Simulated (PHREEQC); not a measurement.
PHREEQC input (ion-association model, phreeqc.dat):

```
SOLUTION 1
  temp 75
  units mmol/kgw
  pH 7 charge
  Cl 7.86
  Cd 3.7
  Zn 0.23
  F 0.092
  Na 0.092
END
```

Output (species under 1e-10 mol/kgw left out):

```
Initial solution 1.

-----------------------------Solution composition------------------------------

	Elements           Molality       Moles

	Cd                3.700e-03   3.700e-03
	Cl                7.860e-03   7.860e-03
	F                 9.200e-05   9.200e-05
	Na                9.200e-05   9.200e-05
	Zn                2.300e-04   2.300e-04

----------------------------Description of solution----------------------------

                                       pH  =   5.593      Charge balance
                                       pe  =   4.000
    Specific Conductance (µS/cm,  75°C)  = 1716
                        Density (g/cm³)  =   0.97545
                               Volume (L)  =   1.02589
                        Activity of water  =   1.000
                 Ionic strength (mol/kgw)  =   9.417e-03
                       Mass of water (kg)  =   1.000e+00
                 Total alkalinity (eq/kg)  =   1.473e-17
                       Temperature (°C)  =  75.00
                  Electrical balance (eq)  =   4.533e-16
 Percent error, 100*(Cat-|An|)/(Cat+|An|)  =   0.00
                               Iterations  =   6
                                  Total H  = 1.110124e+02
                                  Total O  = 5.550622e+01

----------------------------Distribution of species----------------------------

                                               Log       Log       Log    mole V
   Species          Molality    Activity  Molality  Activity     Gamma  cm³/mol

   H+              2.815e-06   2.554e-06    -5.550    -5.593    -0.042      0.00
   OH-             8.997e-08   8.035e-08    -7.046    -7.095    -0.049     -4.33
   H2O             5.551e+01   9.998e-01     1.744    -0.000     0.000     18.48
Cd            3.700e-03
   Cd+2            2.500e-03   1.602e-03    -2.602    -2.795    -0.193    -18.19
   CdCl+           1.166e-03   1.043e-03    -2.933    -2.982    -0.048     13.54
   CdCl2           3.004e-05   3.011e-05    -4.522    -4.521     0.001     23.14
   CdF+            1.793e-06   1.604e-06    -5.746    -5.795    -0.048     (0)
   CdOH+           1.395e-06   1.248e-06    -5.855    -5.904    -0.048     (0)
   CdOHCl          4.193e-07   4.202e-07    -6.377    -6.377     0.001     (0)
   CdCl3-          2.392e-07   2.140e-07    -6.621    -6.670    -0.048     48.61
   Cd2OH+3         1.564e-08   5.744e-09    -7.806    -8.241    -0.435     (0)
   CdF2            3.199e-10   3.206e-10    -9.495    -9.494     0.001     (0)
Cl            7.860e-03
   Cl-             6.616e-03   5.913e-03    -2.179    -2.228    -0.049     17.67
   CdCl+           1.166e-03   1.043e-03    -2.933    -2.982    -0.048     13.54
   CdCl2           3.004e-05   3.011e-05    -4.522    -4.521     0.001     23.14
   ZnCl+           1.614e-05   1.443e-05    -4.792    -4.841    -0.048     14.63
   CdOHCl          4.193e-07   4.202e-07    -6.377    -6.377     0.001     (0)
   CdCl3-          2.392e-07   2.140e-07    -6.621    -6.670    -0.048     48.61
   ZnCl2           1.059e-07   1.061e-07    -6.975    -6.974     0.001     45.04
   ZnOHCl          1.050e-08   1.052e-08    -7.979    -7.978     0.001     (0)
   ZnCl3-          1.018e-09   9.105e-10    -8.992    -9.041    -0.048     18.83
F             9.200e-05
   F-              8.910e-05   7.956e-05    -4.050    -4.099    -0.049     -2.32
   CdF+            1.793e-06   1.604e-06    -5.746    -5.795    -0.048     (0)
   HF              8.102e-07   8.120e-07    -6.091    -6.090     0.001     13.82
   ZnF+            2.953e-07   2.642e-07    -6.530    -6.578    -0.048     (0)
   NaF             3.767e-09   3.775e-09    -8.424    -8.423     0.001      8.38
   CdF2            3.199e-10   3.206e-10    -9.495    -9.494     0.001     (0)
   HF2-            3.133e-10   2.803e-10    -9.504    -9.552    -0.048     22.48
Na            9.200e-05
   Na+             9.200e-05   8.245e-05    -4.036    -4.084    -0.048      0.10
   NaF             3.767e-09   3.775e-09    -8.424    -8.423     0.001      8.38
Zn            2.300e-04
   Zn+2            2.118e-04   1.373e-04    -3.674    -3.862    -0.188    -28.07
   ZnCl+           1.614e-05   1.443e-05    -4.792    -4.841    -0.048     14.63
   ZnOH+           1.695e-06   1.516e-06    -5.771    -5.819    -0.048     (0)
   ZnF+            2.953e-07   2.642e-07    -6.530    -6.578    -0.048     (0)
   ZnCl2           1.059e-07   1.061e-07    -6.975    -6.974     0.001     45.04
   ZnOHCl          1.050e-08   1.052e-08    -7.979    -7.978     0.001     (0)
   ZnCl3-          1.018e-09   9.105e-10    -8.992    -9.041    -0.048     18.83
   Zn(OH)2         2.642e-10   2.648e-10    -9.578    -9.577     0.001     (0)

------------------------------Saturation indices-------------------------------

  Phase               SI** log IAP   log K(348 K,   1 atm)

  Cd(OH)2          -5.26      8.39   13.65  Cd(OH)2
  H2(g)           -19.39    -22.52   -3.13  H2
  H2O(g)           -0.42     -0.00    0.42  H2O
  Halite           -7.92     -6.31    1.60  NaCl
  O2(g)           -30.42    -33.52   -3.10  O2
  Zn(OH)2(e)       -4.18      7.32   11.50  Zn(OH)2

**For a gas, SI = log10(fugacity). Fugacity = pressure * phi / 1 atm.
  For ideal gases, phi = 1.
```

Precipitation was switched off in this run. At this temperature some constants are extrapolated from 25 °C, and those without enthalpy data are left unchanged. Rows of some solids may be left out of the saturation table. The pe isn't typed and stays at its default of 4, so the indices of metals, sulfur and redox gases mean little. The printed conductance leaves out ions that have no diffusion coefficient in the database. Solids whose constants lack an enthalpy keep their 25 °C log K in the table.
